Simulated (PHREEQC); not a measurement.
A made-up water analysis in mg/kgw, 25 °C, pH 2.17:

| constituent | mg/kgw |
|---|---|
| Na | 1880 |
| K | 68.8 |
| Ca | 331 |
| Mg | 220 |
| Cl | 1620 |
| S(6) as SO4 | 4000 |
| Sr | 17.8 |

Valence states are taken as typed.

Equilibrium calculation in PHREEQC: Pitzer model, pitzer.dat.

Each row changes one thing in this solution. This is a speciation only: nothing precipitates in the calculation.

```json
[
 {"case": "as made", "ionic strength (mol/kgw)": "0.177", "SO4-2 (mol/kgw)": "0.0348", "SI of Celestite (SrSO4)": "+0.22", "SI of Gypsum (CaSO4:2H2O)": "-0.24"},
 {"case": "Cl from 1620 to 3240 mg/kgw", "ionic strength (mol/kgw)": "0.201", "SO4-2 (mol/kgw)": "0.0351", "SI of Celestite (SrSO4)": "+0.20", "SI of Gypsum (CaSO4:2H2O)": "-0.25"},
 {"case": "Na from 1880 to 940 mg/kgw", "ionic strength (mol/kgw)": "0.156", "SO4-2 (mol/kgw)": "0.0346", "SI of Celestite (SrSO4)": "+0.26", "SI of Gypsum (CaSO4:2H2O)": "-0.19"}
]
```

Some of these states are supersaturated (in Celestite, for instance).
